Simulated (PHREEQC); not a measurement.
Part of a PHREEQC output (ion-association model, phreeqc.dat) (species under 1e-09 mol/kgw left out):

```
Initial solution 1.

-----------------------------Solution composition------------------------------

	Elements           Molality       Moles

	Fe(2)             8.800e-03   8.800e-03
	S(6)              1.980e-02   1.980e-02
	Zn                1.100e-02   1.100e-02

----------------------------Description of solution----------------------------

                                       pH  =   5.775      Charge balance
                                       pe  =   4.000
    Specific Conductance (µS/cm,  25°C)  = 2507
                        Density (g/cm³)  =   1.00012
                               Volume (L)  =   1.00299
                        Activity of water  =   0.999
                 Ionic strength (mol/kgw)  =   5.032e-02
                       Mass of water (kg)  =   1.000e+00
                 Total alkalinity (eq/kg)  =  -2.413e-16
                       Temperature (°C)  =  25.00
                  Electrical balance (eq)  =  -2.215e-14
 Percent error, 100*(Cat-|An|)/(Cat+|An|)  =  -0.00
                               Iterations  =   6
                                  Total H  = 1.110124e+02
                                  Total O  = 5.558542e+01

----------------------------Distribution of species----------------------------

                                               Log       Log       Log    mole V
   Species          Molality    Activity  Molality  Activity     Gamma  cm³/mol

   H+              1.968e-06   1.680e-06    -5.706    -5.775    -0.069      0.00
   OH-             7.425e-09   6.022e-09    -8.129    -8.220    -0.091     -3.87
   H2O             5.551e+01   9.995e-01     1.744    -0.000     0.000     18.07
Fe(2)         8.800e-03
   Fe+2            5.966e-03   2.873e-03    -2.224    -2.542    -0.317    -21.64
   FeSO4           2.834e-03   2.867e-03    -2.548    -2.543     0.005     18.97
   FeOH+           6.553e-07   5.406e-07    -6.184    -6.267    -0.084     (0)
   FeHSO4+         3.856e-08   3.165e-08    -7.414    -7.500    -0.086     (0)
S(6)          1.980e-02
   SO4-2           1.218e-02   5.611e-03    -1.915    -2.251    -0.336     15.24
   ZnSO4           3.981e-03   4.027e-03    -2.400    -2.395     0.005     21.71
   FeSO4           2.834e-03   2.867e-03    -2.548    -2.543     0.005     18.97
   Zn(SO4)2-2      4.046e-04   1.837e-04    -3.393    -3.736    -0.343    -12.04
   HSO4-           1.116e-06   9.164e-07    -5.952    -6.038    -0.086     40.45
   FeHSO4+         3.856e-08   3.165e-08    -7.414    -7.500    -0.086     (0)
Zn            1.100e-02
   Zn+2            6.612e-03   3.061e-03    -2.180    -2.514    -0.334    -24.85
   ZnSO4           3.981e-03   4.027e-03    -2.400    -2.395     0.005     21.71
   Zn(SO4)2-2      4.046e-04   1.837e-04    -3.393    -3.736    -0.343    -12.04
   ZnOH+           2.433e-06   1.997e-06    -5.614    -5.700    -0.086     (0)
   Zn(OH)2         1.349e-08   1.364e-08    -7.870    -7.865     0.005     (0)

------------------------------Saturation indices-------------------------------

  Phase               SI** log IAP   log K(298 K,   1 atm)

  H2(g)           -19.60    -22.70   -3.10  H2
  H2O(g)           -1.50     -0.00    1.50  H2O
  Melanterite      -2.59     -4.79   -2.21  FeSO4:7H2O
  O2(g)           -44.09    -46.98   -2.89  O2
  Zn(OH)2(e)       -2.47      9.03   11.50  Zn(OH)2

**For a gas, SI = log10(fugacity). Fugacity = pressure * phi / 1 atm.
  For ideal gases, phi = 1.
```

### Question
What share of the Fe does its main species hold, and what mean charge does dissolved Fe carry?

### Answer
Fe+2 holds 68 % of the Fe; over all its species the charge per Fe is 1.36.

Precipitation was switched off in this run. Rows of some solids may be left out of the saturation table. The pe isn't typed and stays at its default of 4, so the indices of metals, sulfur and redox gases mean little.
